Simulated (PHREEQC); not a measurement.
LiOH is added in steps, without added water, to 1 kg of water holding 0.046 mol H2S, 0.23 mol NaCl and 0.027 mol NaAsO2, at 40 °C. The system is closed to oxygen. The system is closed to CO2. Only these solids could form: Arsenolite, As2S3(am), Halite.

Base run: PHREEQC, ion-association model, wateq4f.dat. Each further column changes one thing. The table gives pH.

```tsv
LiOH added (mol)	base	Davies equation for every ion	all activity coefficients set to 1	Debye-Hückel limiting law	metal-ligand complexes left out
0	9.55	9.57	9.72	9.45	9.55
0.0017	10.10	10.13	10.27	9.99	10.10
0.0034	10.39	10.41	10.56	10.27	10.39
0.0051	10.57	10.60	10.74	10.45	10.57
0.0068	10.70	10.73	10.88	10.58	10.70
0.0085	10.80	10.83	10.98	10.68	10.80
0.0102	10.89	10.92	11.07	10.76	10.89
0.0119	10.96	10.99	11.15	10.83	10.96
0.0136	11.03	11.06	11.21	10.88	11.03
0.0153	11.08	11.11	11.27	10.94	11.08
0.017	11.13	11.16	11.32	10.98	11.13
```

The polysulfide entries of wateq4f.dat were taken out for this run. Away from 25 °C the constants follow the database's enthalpies or fits; those with neither stay at their 25 °C values.
